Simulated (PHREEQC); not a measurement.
Part of a PHREEQC output (ion-association model, phreeqc.dat) (species under 1e-09 mol/kgw left out):

```
Initial solution 1.

-----------------------------Solution composition------------------------------

	Elements           Molality       Moles

	Ca                1.451e-03   1.451e-03
	Cl                3.895e-03   3.895e-03
	K                 7.294e-05   7.294e-05
	Mg                4.857e-04   4.857e-04
	Na                6.573e-03   6.573e-03
	S(6)              3.511e-03   3.511e-03
	Zn                9.736e-05   9.736e-05

----------------------------Description of solution----------------------------

                                       pH  =   3.840
                                       pe  =  12.900
    Specific Conductance (µS/cm,  20°C)  = 1076
                        Density (g/cm³)  =   0.99883
                               Volume (L)  =   1.00188
                        Activity of water  =   1.000
                 Ionic strength (mol/kgw)  =   1.483e-02
                       Mass of water (kg)  =   1.000e+00
                 Total alkalinity (eq/kg)  =  -1.878e-04
                       Temperature (°C)  =  20.00
                  Electrical balance (eq)  =  -1.543e-05
 Percent error, 100*(Cat-|An|)/(Cat+|An|)  =  -0.08
                               Iterations  =   4
                                  Total H  = 1.110126e+02
                                  Total O  = 5.552026e+01

----------------------------Distribution of species----------------------------

                                               Log       Log       Log    mole V
   Species          Molality    Activity  Molality  Activity     Gamma  cm³/mol

   H+              1.604e-04   1.445e-04    -3.795    -3.840    -0.045      0.00
   H2O             5.551e+01   9.997e-01     1.744    -0.000     0.000     18.05
Ca            1.451e-03
   Ca+2            1.205e-03   7.553e-04    -2.919    -3.122    -0.203    -17.94
   CaSO4           2.453e-04   2.462e-04    -3.610    -3.609     0.001      7.30
   CaHSO4+         2.465e-07   2.184e-07    -6.608    -6.661    -0.053     (0)
Cl            3.895e-03
   Cl-             3.895e-03   3.443e-03    -2.410    -2.463    -0.054     17.99
   ZnCl+           3.971e-07   3.514e-07    -6.401    -6.454    -0.053    -19.17
   ZnCl2           1.237e-09   1.241e-09    -8.908    -8.906     0.001    112.53
K             7.294e-05
   K+              7.206e-05   6.366e-05    -4.142    -4.196    -0.054      8.91
   KSO4-           8.759e-07   7.794e-07    -6.058    -6.108    -0.051     34.04
Mg            4.857e-04
   Mg+2            3.896e-04   2.463e-04    -3.409    -3.608    -0.199    -21.38
   MgSO4           9.613e-05   9.646e-05    -4.017    -4.016     0.001      5.63
Na            6.573e-03
   Na+             6.513e-03   5.781e-03    -2.186    -2.238    -0.052     -1.63
   NaSO4-          6.003e-05   5.342e-05    -4.222    -4.272    -0.051     14.64
S(6)          3.511e-03
   SO4-2           3.059e-03   1.904e-03    -2.514    -2.720    -0.206     14.12
   CaSO4           2.453e-04   2.462e-04    -3.610    -3.609     0.001      7.30
   MgSO4           9.613e-05   9.646e-05    -4.017    -4.016     0.001      5.63
   NaSO4-          6.003e-05   5.342e-05    -4.222    -4.272    -0.051     14.64
   HSO4-           2.715e-05   2.405e-05    -4.566    -4.619    -0.053     39.99
   ZnSO4           2.030e-05   2.037e-05    -4.693    -4.691     0.001     22.58
   KSO4-           8.759e-07   7.794e-07    -6.058    -6.108    -0.051     34.04
   Zn(SO4)2-2      5.323e-07   3.278e-07    -6.274    -6.484    -0.211    -17.21
   CaHSO4+         2.465e-07   2.184e-07    -6.608    -6.661    -0.053     (0)
Zn            9.736e-05
   Zn+2            7.613e-05   4.745e-05    -4.118    -4.324    -0.205    -24.75
   ZnSO4           2.030e-05   2.037e-05    -4.693    -4.691     0.001     22.58
   Zn(SO4)2-2      5.323e-07   3.278e-07    -6.274    -6.484    -0.211    -17.21
   ZnCl+           3.971e-07   3.514e-07    -6.401    -6.454    -0.053    -19.17
   ZnCl2           1.237e-09   1.241e-09    -8.908    -8.906     0.001    112.53

------------------------------Saturation indices-------------------------------

  Phase               SI** log IAP   log K(293 K,   1 atm)

  Gypsum           -1.26     -5.84   -4.58  CaSO4:2H2O
  H2(g)           -33.52    -36.61   -3.09  H2
  H2O(g)           -1.63     -0.00    1.63  H2O
  Halite           -6.27     -4.70    1.57  NaCl
  O2(g)           -17.95    -20.81   -2.85  O2
  Sylvite          -7.53     -6.66    0.87  KCl
  Zn(OH)2(e)       -8.14      3.36   11.50  Zn(OH)2

**For a gas, SI = log10(fugacity). Fugacity = pressure * phi / 1 atm.
  For ideal gases, phi = 1.
```

Question: What share of the K does its main species hold, and what mean charge does dissolved K carry?

Answer: K+ holds 99 % of the K; over all its species the charge per K is 0.98.

No solid was allowed to form. Complexes and solids missing from the database can't appear. Rows of some solids may be left out of the saturation table.
